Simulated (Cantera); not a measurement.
A freely propagating, adiabatic, planar premixed flame of 8.93 % C₂H₄, 19.1 % O₂, 72.0 % N₂, unburnt at 700 K and 19000 Pa; mixture-averaged transport, grid criteria slope 0.08 and curve 0.16, no radiation.

Computed with Cantera and GRI-Mech 3.0 (53 species, 325 reactions). GRI-Mech 3.0 was tuned for natural gas; its chemistry of ethylene as a main component is partial and can be far from experiment. Burning velocities carry a grid error of a few per cent, more on coarse grids.

x: mole fraction of selected species; z is measured from the peak of heat release.

```csv
z (mm),T (K),u (m/s),x C₂H₄,x O₂,x OH,x H,x C₂H,x CH₂
-3.46,700,3.93,0.0893,0.191,<1e-8,<1e-8,<1e-8,<1e-8
-2.31,700,3.93,0.0892,0.191,<1e-8,<1e-8,<1e-8,<1e-8
-1.73,701,3.94,0.0890,0.191,1.37e-7,3.98e-8,<1e-8,<1e-8
-1.15,709,4.01,0.0884,0.189,6.35e-6,2.43e-6,<1e-8,<1e-8
-0.577,926,5.36,0.0767,0.167,0.000346,0.000356,<1e-8,4.43e-6
-0.288,1309,7.78,0.0509,0.127,0.00109,0.00201,3.82e-7,3.34e-5
0,1721,10.5,0.0188,0.0792,0.00228,0.00542,1.12e-5,0.000146
0.288,2018,12.5,…,…,…,…,…,…
0.577,2171,13.6,0.000236,0.0229,0.00666,0.0144,2.61e-5,0.000127
1.15,2238,14.0,…,…,0.00921,…,…,…
2.31,2252,14.0,<1e-8,0.00492,0.00958,0.0222,<1e-8,<1e-8
4.61,2261,14.0,<1e-8,0.00436,0.00945,0.0224,<1e-8,<1e-8
9.23,2272,14.1,<1e-8,0.00415,0.00932,0.0216,<1e-8,<1e-8
```

Q: Some entries are withheld; supply them.

A: 
- 0.288, x C₂H₄: 0.00312
- 0.288, x O₂: 0.0434
- 0.288, x OH: 0.00431
- 0.288, x H: 0.0100
- 0.288, x C₂H: 3.80e-5
- 0.288, x CH₂: 0.000232
- 1.15, x C₂H₄: 3.51e-7
- 1.15, x O₂: 0.00870
- 1.15, x H: 0.0197
- 1.15, x C₂H: 1.06e-6
- 1.15, x CH₂: 4.85e-6
